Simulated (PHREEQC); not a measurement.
0.018 g of hydrous ferric oxide (600 m²/g; 0.2 weak and 0.005 strong sites per Fe, Dzombak-Morel constants, diffuse double layer) in 1 kg of water with 0.01 mol/kgw of an inert sodium salt and 1.2e-05 mol/kgw CuCl2, at 25 °C; the pH is set by adding NaOH or the inert anion's acid. Oxygen alone is held at its pressure in air (log pO2 = -0.68). CO2 from the air is kept out. Precipitation was switched off in this run.

All values are PHREEQC results (ion-association model, wateq4f.dat), not measurements.

Predict Cu sorbed (%), surface charge σ (C/m²) at pH = 3, 6, 9.


```
pH  Cu sorbed (%)  surface charge σ (C/m²)
--  -------------  -----------------------
3             0.0                    0.324
6            44.8                    0.061
9            88.0                   -0.004
```

Along this series the solution becomes supersaturated in solids that the run did not let form, among them Tenorite. Species that the database lacks are ignored. The database's constant for dissolved Cu(OH)2 is higher than later reviews accept. The oxide is taken as insoluble; below pH 4 it would dissolve.
